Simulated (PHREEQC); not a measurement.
0.037 mol of Quartz (SiO2) reacts with 1 kg of water at 25 °C by the database's rate law, with 5 m² per mol, salt factor 1. O2 is buffered at 0.21 atm. CO2 is held at log p = -3.4 (atm). Nothing may precipitate in this run.

Computed with PHREEQC (ion-association model, phreeqc.dat).

**Question.** Predict SI of Quartz at time (s) = 3120000, 1.56e7, 2.19e7, 3.44e7.

**Answer.** 
| time (s) | SI of Quartz |
|---|---|
| 3120000 | -3.95 |
| 1.56e7 | -3.25 |
| 2.19e7 | -3.10 |
| 3.44e7 | -2.91 |

Complexes and solids missing from the database can't appear.
